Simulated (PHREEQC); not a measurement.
PHREEQC input (Pitzer model, pitzer.dat):

```
SOLUTION 1
  temp 15
  units mol/kgw
  pH 7 charge
  Cl 7.6
  Na 2.4
  Ca 1.6
  Li 2
END
```

Output (species under 1e-08 mol/kgw left out):

```
Initial solution 1.

-----------------------------Solution composition------------------------------

	Elements           Molality       Moles

	Ca                1.600e+00   1.600e+00
	Cl                7.600e+00   7.600e+00
	Li                2.000e+00   2.000e+00
	Na                2.400e+00   2.400e+00

----------------------------Description of solution----------------------------

                                       pH  =   5.724      Charge balance
                                       pe  =   4.000
    Specific Conductance (µS/cm,  15°C)  = 159928
                        Density (g/cm³)  =   1.23315
                               Volume (L)  =   1.13743
                        Activity of water  =   0.636
                 Ionic strength (mol/kgw)  =   9.200e+00
                       Mass of water (kg)  =   1.000e+00
                 Total alkalinity (eq/kg)  =  -3.123e-16
                       Temperature (°C)  =  15.00
                  Electrical balance (eq)  =   1.238e-13
 Percent error, 100*(Cat-|An|)/(Cat+|An|)  =   0.00
                               Iterations  =  11
                         Gamma iterations  =   6
                      Osmotic coefficient  =   1.84609
                         Density of water  =   0.99910
                                  Total H  = 1.110124e+02
                                  Total O  = 5.550622e+01

----------------------------Distribution of species----------------------------

                                                    MacInnes  MacInnes
                                MacInnes       Log       Log       Log    mole V
   Species          Molality    Activity  Molality  Activity     Gamma  cm³/mol

   H+              7.738e-08   1.887e-06    -7.111    -5.724     1.387      0.00
   OH-             7.738e-08   1.529e-09    -7.111    -8.816    -1.704      7.98
   H2O             5.551e+01   6.362e-01     1.744    -0.196     0.000     18.03
Ca            1.600e+00
   Ca+2            1.600e+00   4.664e+01     0.204     1.669     1.465    -14.05
Cl            7.600e+00
   Cl-             7.600e+00   5.202e+00     0.881     0.716    -0.165     20.30
Li            2.000e+00
   Li+             2.000e+00   3.174e+01     0.301     1.502     1.201      0.25
Na            2.400e+00
   Na+             2.400e+00   1.060e+01     0.380     1.025     0.645      1.77

------------------------------Saturation indices-------------------------------

  Phase               SI** log IAP   log K(288 K,   1 atm)

  H2O(g)           -1.97     -0.20    1.77  H2O
  Halite            0.19      1.74    1.56  NaCl
  Portlandite     -10.77    -15.96   -5.19  Ca(OH)2

**For a gas, SI = log10(fugacity). Fugacity = pressure * phi / 1 atm.
  For ideal gases, phi = 1.
```

No solid was allowed to form. Saturation is exceeded, for instance for Halite; the values hold only as long as no solid forms. Rows of some solids may be left out of the saturation table. The pe isn't typed and stays at its default of 4, so the indices of metals, sulfur and redox gases mean little. Solids whose constants lack an enthalpy keep their 25 °C log K in the table.
